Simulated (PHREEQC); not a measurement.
Synthetic water in mg/L, 25 °C, pH 6.77, pe 11.7: Na 16.1; K 14.6; Ca 39.4; Mg 14; Cl 63; S(6) as SO4 85.5; Alkalinity as HCO3 41; O(0) (dissolved oxygen) 0.0386; Ba 2.75; Li 0.00974; F 0.0452; B 0.533; Ni 1.86.

Cl is adjusted to close the charge balance.
Valence states are taken as typed.

Equilibrium calculation in PHREEQC: ion-association model, wateq4f.dat.

This is a speciation only: nothing precipitates in the calculation.

Problem. Estimate the ionic strength.

Solution. ionic strength 0.00623 mol/kgw.

Problem. In which forms is Ca present?

Solution. Ca+2 92 %, CaSO4 7.3 %, CaHCO3+ 0.5 % of the Ca.

The solution is supersaturated, for example in Barite, so a real one may precipitate; this is no full list. Real BF4- forms and hydrolyses slowly; the run takes it at equilibrium. The database's nickel carbonate constants are estimates that later reviews lower a good deal.
